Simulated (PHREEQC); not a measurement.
Solution (25 °C): 0.0022 mol/kgw K3PO4 and 0.002 mol/kgw (CH3)4NF. Closed to the air; pH follows from the charge balance.

The numbers come from PHREEQC with the ion-association model, phreeqc.dat.

Task: The ionic strength comes out as 0.0113 mol/kgw. What activity coefficients do HPO4-2, KHPO4-, PO4-3, OH-, F- get?

Result: HPO4-2 0.65, KHPO4- 0.90, PO4-3 0.37, OH- 0.90, F- 0.90.

No solid was allowed to form. (CH3)4N+ isn't in the database: it is added as a free cation with an ion size of 4 Å.
